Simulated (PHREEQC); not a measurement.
## Leach liquor

A solution holds 1.8 mmol/kgw H2SO4, 1.3 mmol/kgw ZnSO4 and 4.5 mmol/kgw MgSO4, at 45 °C. Closed to the air; pH follows from the charge balance.

The numbers come from PHREEQC with the ion-association model, wateq4f.dat.

Question: Give the saturation index SI = log(IAP/K) of Goslarite (ZnSO4:7H2O), Epsomite (MgSO4:7H2O), before anything precipitates. Which could form?

Answer: Goslarite -4.04; Epsomite -3.35. All of them are undersaturated. (pH 2.65.)

Away from 25 °C the constants follow the database's enthalpies or fits; those with neither stay at their 25 °C values.
